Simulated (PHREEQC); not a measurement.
PHREEQC input (ion-association model, wateq4f.dat):

```
SOLUTION 1
  temp 22
  units mmol/kgw
  pH 7 charge
  S(6) 0.97
  N(5) 0.291
  Fe(3) 0.097
  C(4) 0.35
END
```

Output:

```
Initial solution 1.

-----------------------------Solution composition------------------------------

	Elements           Molality       Moles

	C(4)              3.500e-04   3.500e-04
	Fe(3)             9.700e-05   9.700e-05
	N(5)              2.910e-04   2.910e-04
	S(6)              9.700e-04   9.700e-04

----------------------------Description of solution----------------------------

                                       pH  =   2.752      Charge balance
                                       pe  =   4.000
                        Activity of water  =   1.000
                 Ionic strength (mol/kgw)  =   2.888e-03
                       Mass of water (kg)  =   1.000e+00
                 Total alkalinity (eq/kg)  =  -2.134e-03
                       Total CO2 (mol/kg)  =   3.500e-04
                       Temperature (°C)  =  22.00
                  Electrical balance (eq)  =   2.901e-14
 Percent error, 100*(Cat-|An|)/(Cat+|An|)  =   0.00
                               Iterations  =  10
                                  Total H  = 1.110144e+02
                                  Total O  = 5.551171e+01

----------------------------Distribution of species----------------------------

                                               Log       Log       Log    mole V
   Species          Molality    Activity  Molality  Activity     Gamma  cm³/mol

   H+              1.867e-03   1.768e-03    -2.729    -2.752    -0.024      0.00
   OH-             4.769e-12   4.495e-12   -11.322   -11.347    -0.026     (0)
   H2O             5.551e+01   9.999e-01     1.744    -0.000     0.000     18.06
C(4)          3.500e-04
   CO2             3.499e-04   3.501e-04    -3.456    -3.456     0.000     (0)
   HCO3-           8.963e-08   8.464e-08    -7.048    -7.072    -0.025     (0)
   CO3-2           2.651e-15   2.108e-15   -14.577   -14.676    -0.100     (0)
Fe(3)         9.700e-05
   FeSO4+          5.145e-05   4.856e-05    -4.289    -4.314    -0.025     (0)
   FeOH+2          2.844e-05   2.258e-05    -4.546    -4.646    -0.100     (0)
   Fe+3            1.204e-05   7.391e-06    -4.919    -5.131    -0.212     (0)
   Fe(OH)2+        3.991e-06   3.768e-06    -5.399    -5.424    -0.025     (0)
   Fe(SO4)2-       7.134e-07   6.728e-07    -6.147    -6.172    -0.025     (0)
   FeHSO4+2        2.914e-07   2.305e-07    -6.536    -6.637    -0.102     (0)
   Fe2(OH)2+4      3.970e-08   1.555e-08    -7.401    -7.808    -0.407     (0)
   Fe(OH)3         2.404e-10   2.405e-10    -9.619    -9.619     0.000     (0)
   Fe3(OH)4+5      7.003e-11   1.619e-11   -10.155   -10.791    -0.636     (0)
   Fe(OH)4-        1.163e-16   1.098e-16   -15.934   -15.959    -0.025     (0)
H(0)          4.560e-17
   H2              2.280e-17   2.282e-17   -16.642   -16.642     0.000     (0)
N(5)          2.910e-04
   NO3-            2.910e-04   2.742e-04    -3.536    -3.562    -0.026     (0)
O(0)          0.000e+00
   O2              0.000e+00   0.000e+00   -60.075   -60.075     0.000     (0)
S(6)          9.700e-04
   SO4-2           8.074e-04   6.408e-04    -3.093    -3.193    -0.100     (0)
   HSO4-           1.095e-04   1.033e-04    -3.961    -3.986    -0.025     (0)
   FeSO4+          5.145e-05   4.856e-05    -4.289    -4.314    -0.025     (0)
   Fe(SO4)2-       7.134e-07   6.728e-07    -6.147    -6.172    -0.025     (0)
   FeHSO4+2        2.914e-07   2.305e-07    -6.536    -6.637    -0.102     (0)

------------------------------Saturation indices-------------------------------

  Phase               SI** log IAP   log K(295 K,   1 atm)

  CO2(g)           -2.02     -3.46   -1.43  CO2
  Fe(OH)3(a)       -1.77      3.13    4.89  Fe(OH)3
  Goethite          4.02      3.13   -0.89  FeOOH
  H2(g)           -13.50    -16.64   -3.14  H2
  H2O(g)           -1.59     -0.00    1.59  H2O
  Hematite         10.03      6.25   -3.78  Fe2O3
  JarositeH        -3.04     -8.02   -4.98  (H3O)Fe3(SO4)2(OH)6
  Maghemite        -0.13      6.25    6.39  Fe2O3
  O2(g)           -57.20    -60.07   -2.87  O2

**For a gas, SI = log10(fugacity). Fugacity = pressure * phi / 1 atm.
  For ideal gases, phi = 1.
```

This is a speciation only: nothing precipitates in the calculation. Examples of supersaturated solids here: Hematite (slow to form), Goethite (slow to form). Others may be too. Rows of some solids may be left out of the saturation table. The pe isn't typed and stays at its default of 4, so the indices of metals, sulfur and redox gases mean little.
